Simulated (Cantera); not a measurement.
An isothermal, constant-pressure homogeneous reactor starts with C2H6 : O2 : N2 = 0.01 : 0.013 : 0.14 (molar parts), at 1325 K and 10.0 bar.

Computed with Cantera and GRI-Mech 3.0 (53 species, 325 reactions). The temperature is held fixed by assumption; the heat of reaction is taken as removed at once.

x: mole fraction; the columns are a selection and need not sum to one.

```tsv
t (s)	x C2H6	x O2	x C2H4	x CH2	x H2	x CO
5.00e-6	0.0613	0.0797	1.33e-5	1.22e-11	4.98e-6	2.22e-9
3.52e-5	0.0606	0.0794	0.000585	6.67e-11	0.000262	2.87e-6
0.000247	?	?	?	?	?	?
0.00174	0.000460	0.000658	0.0129	7.87e-9	0.0407	0.0611
0.0122	0.000183	2.92e-5	0.0103	7.01e-10	0.0422	0.0627
0.0862	0.000116	1.01e-8	0.00766	1.33e-11	0.0444	0.0619
0.606	9.63e-5	<1e-12	0.00641	1.11e-11	0.0448	0.0580
4.26	5.98e-5	<1e-12	0.00392	6.17e-12	0.0438	0.0479
30.0	?	<1e-12	?	3.75e-12	0.0441	?
```

Problem. Complete the blanks.

Solution. 
- 0.000247, x C2H6: 0.00519
- 0.000247, x O2: 0.0266
- 0.000247, x C2H4: 0.0275
- 0.000247, x CH2: 3.84e-7
- 0.000247, x H2: 0.0282
- 0.000247, x CO: 0.0294
- 30.0, x C2H6: 4.04e-5
- 30.0, x C2H4: 0.00233
- 30.0, x CO: 0.0431
